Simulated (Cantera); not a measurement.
An isothermal, constant-pressure homogeneous reactor starts with C₂H₆ : O₂ : N₂ = 0.013 : 0.0047 : 1 (molar parts), equivalence ratio 9.7, at 1300 K and 5.00 bar.

Model: GRI-Mech 3.0 (53 species, 325 reactions), integrated in Cantera. GRI-Mech 3.0 stops at C3 and has no aromatics, soot or wall deposition, so with more carbon than oxygen in the feed, carbon stays in small species such as C2H2 where larger ones or solid carbon would form.

Question: Predict: x(C₂H₆) at 3.00 s; x(H₂) at 3.00 s; x(C₂H₄) at 3.00 s.

Answer: 
| Property | Result |
|---|---|
| x(C₂H₆) at 3.00 s | 5.11e-6 (gas-phase equilibrium 1.15e-6) |
| x(H₂) at 3.00 s | 0.0179 (gas-phase equilibrium 0.0227) |
| x(C₂H₄) at 3.00 s | 0.00157 (gas-phase equilibrium 0.000202) |
